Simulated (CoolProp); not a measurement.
The fluid at 501.73 K and 0.465 MPa is compressed adiabatically to 0.97 MPa with isentropic efficiency 0.85. The same conditions are run with several fluids, on thermodynamics alone (safety and materials aside).

Computed with CoolProp (reference Helmholtz-energy equation of state of each fluid (acetone: Lemmon 2006; water: Wagner 2002; methanol: de Reuck 1993; dry air: Lemmon 2000; isohexane: Lemmon 2006)). Blends and air are pseudo-pure fits.

### Question
Rank acetone, water, methanol, dry air, isohexane by work (kJ/kg), highest first.

### Answer
water (214), dry air (139), methanol (116), acetone (60.5), isohexane (39.3)

```
fluid      final temperature (K)  final density (kg/m³)
---------  ---------------------  ---------------------
acetone                    537.6                   13.5
water                      610.5                   3.51
methanol                   562.5                   6.83
dry air                    634.2                   5.31
isohexane                  520.4                   21.5
```
